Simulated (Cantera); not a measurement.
A closed system holds: 1 mol CF4, 0.011 mol F2, at 1100 K and 8.00 mbar.

These are equilibrium values from Cantera (NASA tables, ideal gas, pure condensed phases), not measurements of a reactor. Candidate condensed phases: C; 13 gas species. Gases not in the tables: C2F6 and larger saturated fluorocarbons. Equilibrium is a limit: real reactors are often held back by kinetics, nucleation or transport.

Base state: CF4 0.979, F 0.0214, F2 6.26e-5 (mole fractions); condensed: gas only.

Problem. What changes in the equilibrium state with this change: temperature from 1100 K to 1848.15 K?

Solution. 
```tsv
species	before	after
CF4	0.979	0.968
F	0.0214	0.0283
CF2	<1e-9	0.00299
CF3	<1e-9	0.000962
F2	6.26e-5	6.87e-8
```

Problem. What changes in the equilibrium state with this change: temperature from 1100 K to 2550 K?

Solution. 
| species | before | after |
|---|---|---|
| F | 0.0214 | 0.674 |
| CF2 | <1e-9 | 0.293 |
| CF | <1e-9 | 0.0255 |
| CF4 | 0.979 | 0.00461 |
| CF3 | <1e-9 | 0.00312 |
| C3 | <1e-9 | 0.000132 |
| C | <1e-9 | 4.07e-5 |
| C2F2 | <1e-9 | 3.65e-5 |
| C2 | <1e-9 | 1.23e-5 |
